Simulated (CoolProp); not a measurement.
A single-stage vapour-compression cycle with the fluid: evaporating at 215.15 K (dew point), condensing at 251.15 K (bubble point), superheat 5 K, subcooling 2 K, compressor efficiency 0.65, no pressure losses. The same conditions are run with several fluids, on thermodynamics alone (safety and materials aside).

Model: reference Helmholtz-energy equation of state of each fluid (nitrous oxide: Lemmon 2006; R227EA: Lemmon 2016; propylene: Lemmon 2013; R1123: Akasaka 2020; C2F6 (R116): Lemmon 2006; chlorine: Thol 2021), in CoolProp.

```json
[
 {"fluid": "nitrous oxide", "cooling COP": "3.16", "pressure ratio": "3.62", "discharge temperature (K)": "329.2", "refrigerating effect (kJ/kg)": "279", "volumetric capacity (kJ/m³)": "3380"},
 {"fluid": "R227EA", "cooling COP": "3.37", "pressure ratio": "7.24", "discharge temperature (K)": "270.6", "refrigerating effect (kJ/kg)": "116", "volumetric capacity (kJ/m³)": "119"},
 {"fluid": "propylene", "cooling COP": "3.42", "pressure ratio": "4.62", "discharge temperature (K)": "302.7", "refrigerating effect (kJ/kg)": "381", "volumetric capacity (kJ/m³)": "552"},
 {"fluid": "R1123", "cooling COP": "3.34", "pressure ratio": "4.49", "discharge temperature (K)": "295.8", "refrigerating effect (kJ/kg)": "182", "volumetric capacity (kJ/m³)": "1010"},
 {"fluid": "C2F6 (R116)", "cooling COP": "3.02", "pressure ratio": "3.70", "discharge temperature (K)": "265.5", "refrigerating effect (kJ/kg)": "74.8", "volumetric capacity (kJ/m³)": "1630"},
 {"fluid": "chlorine", "cooling COP": "3.26", "pressure ratio": "5.43", "discharge temperature (K)": "393.9", "refrigerating effect (kJ/kg)": "270", "volumetric capacity (kJ/m³)": "325"}
]
```
